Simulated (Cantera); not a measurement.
# Al2O3 + MgCl2 + O2 (silicates and aluminates)

Input: 1 mol Al2O3, 1.4 mol MgCl2, a varied amount of O2, equilibrated at 973 K and 1.00 bar.

Cantera equilibrium calculation (NASA polynomials, part measured and part estimated; ideal gas, pure solids and liquids). Candidate condensed phases: Al, AlCl3, Al2O3, Mg, MgAl2O4, MgCl2, MgO; 22 gas species. Condensed phases not in the tables: AlOCl, alloys, solid solutions and most ternary compounds. Rates play no part.

```csv
n(O2) (mol),log p Cl2,log p O2,log p Cl,log p MgCl2,log p ClO,log p AlCl3,n MgAl2O4(s),n MgCl2(s),n MgO(s)
0.54,-0.02,-1.42,-3.60,-4.03,-5.48,-7.78,1.00,0.400,0
0.69,-0.03,-1.11,-3.61,-4.03,-5.34,-8.12,1.00,0.217,0.183
0.87,-0.05,-0.97,-3.62,-4.12,-5.27,-8.25,1.00,0,0.400
1.1,-0.11,-0.65,-3.65,-4.34,-5.15,-8.57,1.00,0,0.400
1.4,-0.18,-0.48,-3.68,-4.49,-5.09,-8.81,1.00,0,0.400
1.8,-0.25,-0.36,-3.72,-4.63,-5.07,-9.01,1.00,0,0.400
2.2,-0.32,-0.29,-3.75,-4.73,-5.07,-9.16,1.00,0,0.400
2.8,-0.40,-0.22,-3.79,-4.84,-5.07,-9.33,1.00,0,0.400
3.6,-0.49,-0.17,-3.83,-4.96,-5.09,-9.50,1.00,0,0.400
4.6,-0.58,-0.13,-3.88,-5.07,-5.12,-9.67,1.00,0,0.400
5.8,-0.67,-0.11,-3.92,-5.17,-5.15,-9.82,1.00,0,0.400
7.4,-0.76,-0.08,-3.97,-5.28,-5.19,-9.98,1.00,0,0.400
```
log p: log10 of the partial pressure in bar; n: condensed amount in mol.

At 0.54 mol O2 the condensed part is MgAl2O4(s) + MgCl2(s). At 0.69 mol O2 the condensed part is MgAl2O4(s) + MgCl2(s) + MgO(s). From 0.87 mol O2 to 7.4 mol O2 the condensed part is MgAl2O4(s) + MgO(s).
